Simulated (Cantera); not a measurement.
Charge: 1 mol SF6, 1.3 mol H2O, at 1250 K and 74.0 bar.

Cantera equilibrium calculation (NASA polynomials, part measured and part estimated; ideal gas, pure solids and liquids). Candidate condensed phases: H2O, H2SO4, S; 43 gas species. The ideal-gas law is rough above about 30 bar. The tables' values for SOF2 are old estimates; treat these amounts as uncertain. The numbers say what is thermodynamically allowed, not how fast it happens.

Base state: HF 0.721, SO2F2 0.180, SF6 0.0971, H2F2 0.000763, SF4 0.000401, O2 0.000294, SOF2 0.000188, F 1.38e-5 (mole fractions); condensed: gas only.

Task: What changes in the equilibrium state with this change: temperature from 1250 K to 800 K?

Result: 
| species | before | after |
|---|---|---|
| HF | 0.721 | 0.718 |
| SO2F2 | 0.180 | 0.181 |
| SF6 | 0.0971 | 0.0976 |
| H2F2 | 0.000763 | 0.00363 |
| F | 1.38e-5 | <1e-9 |
| SF4 | 0.000401 | 1.01e-7 |

Task: What changes in the equilibrium state with this change: temperature from 1250 K to 1775 K?

Result: 
| species | before | after |
|---|---|---|
| HF | 0.721 | 0.703 |
| SO2F2 | 0.180 | 0.155 |
| SF6 | 0.0971 | 0.0781 |
| SF4 | 0.000401 | 0.0274 |
| O2 | 0.000294 | 0.0161 |
| F2 | 2.76e-8 | 0.000122 |
| SF3 | 1.23e-7 | 0.000181 |
| F | 1.38e-5 | 0.00992 |
| SF5 | 7.23e-6 | 0.000598 |
| SO2 | 2.04e-6 | 0.000164 |
The tables' values for SOF2, SF5, SF3 are old estimates; treat these amounts as uncertain.

Task: What changes in the equilibrium state with this change: temperature from 1250 K to 600 K?

Result: 
```json
[
 {"species": "HF", "before": "0.721", "after": "0.702"},
 {"species": "SO2F2", "before": "0.180", "after": "0.183"},
 {"species": "SF6", "before": "0.0971", "after": "0.0988"},
 {"species": "H2F2", "before": "0.000763", "after": "0.0154"},
 {"species": "SF4", "before": "0.000401", "after": "<1e-9"},
 {"species": "O2", "before": "0.000294", "after": "<1e-9"},
 {"species": "SOF2", "before": "0.000188", "after": "<1e-9"}
]
```
